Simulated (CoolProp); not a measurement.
A simple Rankine cycle with CF3OCH3 (HFE-143m): condensing at 301.15 K, boiler at 2.3 MPa, turbine inlet 359.8 K, turbine efficiency 0.9, pump efficiency 0.7, no recuperator. Each further row changes one setting.

The numbers come from the reference Helmholtz-energy equation of state, Akasaka 2012 in CoolProp.

```
case                             thermal efficiency (%)  net work (kJ/kg)  heat in (kJ/kg)  turbine exit temperature (K)  volume ratio over the turbine
-------------------------------  ----------------------  ----------------  ---------------  ----------------------------  -----------------------------
as stated                                          10.7              21.9              204                         307.2                           4.22
turbine inlet 379.8 K                              11.0              25.8              234                         331.3                              ?
condensing temperature 293.15 K                    12.2              26.3              216                         299.7                              ?
boiler pressure 1.61 MPa                            8.5              18.7                ?                         326.1                           2.66
turbine efficiency 0.8                              9.4              19.2              204                         309.6                           4.28
```

### Question
Fill in the missing entries.

### Answer

- turbine inlet 379.8 K, volume ratio over the turbine: 3.93
- condensing temperature 293.15 K, volume ratio over the turbine: 5.35
- boiler pressure 1.61 MPa, heat in (kJ/kg): 221
